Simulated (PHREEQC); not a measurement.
Part of a PHREEQC output (ion-association model, phreeqc.dat) (species under 1e-09 mol/kgw left out):

```
Initial solution 1.

-----------------------------Solution composition------------------------------

	Elements           Molality       Moles

	F                 1.000e-01   1.000e-01
	K                 1.900e-01   1.900e-01
	Na                1.000e-01   1.000e-01
	P                 1.900e-01   1.900e-01

----------------------------Description of solution----------------------------

                                       pH  =   4.782      Charge balance
                                       pe  =   4.000
    Specific Conductance (µS/cm,  20°C)  = 20422
                        Density (g/cm³)  =   1.02002
                               Volume (L)  =   1.00984
                        Activity of water  =   0.990
                 Ionic strength (mol/kgw)  =   2.891e-01
                       Mass of water (kg)  =   1.000e+00
                 Total alkalinity (eq/kg)  =   1.073e-14
                       Temperature (°C)  =  20.00
                  Electrical balance (eq)  =  -7.590e-14
 Percent error, 100*(Cat-|An|)/(Cat+|An|)  =  -0.00
                               Iterations  =  10
                                  Total H  = 1.113924e+02
                                  Total O  = 5.626622e+01

----------------------------Distribution of species----------------------------

                                               Log       Log       Log    mole V
   Species          Molality    Activity  Molality  Activity     Gamma  cm³/mol

   H+              2.103e-05   1.650e-05    -4.677    -4.782    -0.105      0.00
   H2O             5.551e+01   9.902e-01     1.744    -0.004     0.000     18.05
F             1.000e-01
   F-              9.520e-02   6.463e-02    -1.021    -1.190    -0.168     -0.93
   NaF             2.487e-03   2.658e-03    -2.604    -2.575     0.029      7.06
   HF              1.369e-03   1.463e-03    -2.864    -2.835     0.029     12.26
   HF2-            4.726e-04   3.480e-04    -3.325    -3.458    -0.133     22.27
K             1.900e-01
   K+              1.898e-01   1.302e-01    -0.722    -0.886    -0.164      9.24
   KHPO4-          1.740e-04   1.263e-04    -3.759    -3.899    -0.139     39.25
Na            1.000e-01
   Na+             9.742e-02   7.147e-02    -1.011    -1.146    -0.135     -1.09
   NaF             2.487e-03   2.658e-03    -2.604    -2.575     0.029      7.06
   NaHPO4-         9.557e-05   6.934e-05    -4.020    -4.159    -0.139     52.85
P             1.900e-01
   H2PO4-          1.876e-01   1.361e-01    -0.727    -0.866    -0.139     34.08
   HPO4-2          1.884e-03   4.975e-04    -2.725    -3.303    -0.578      8.68
   H3PO4           2.911e-04   3.112e-04    -3.536    -3.507     0.029     47.12
   KHPO4-          1.740e-04   1.263e-04    -3.759    -3.899    -0.139     39.25
   NaHPO4-         9.557e-05   6.934e-05    -4.020    -4.159    -0.139     52.85

------------------------------Saturation indices-------------------------------

  Phase               SI** log IAP   log K(293 K,   1 atm)

  H2(g)           -17.60    -20.69   -3.09  H2
  H2O(g)           -1.64     -0.00    1.63  H2O
  O2(g)           -49.79    -52.64   -2.85  O2

**For a gas, SI = log10(fugacity). Fugacity = pressure * phi / 1 atm.
  For ideal gases, phi = 1.
```

### Question
What share of the Na does its main species hold, and what mean charge does dissolved Na carry?

### Answer
Na+ holds 97 % of the Na; over all its species the charge per Na is 0.97.

Precipitation was switched off in this run. Complexes and solids missing from the database can't appear. Rows of some solids may be left out of the saturation table. The pe isn't typed and stays at its default of 4, so the indices of metals, sulfur and redox gases mean little.
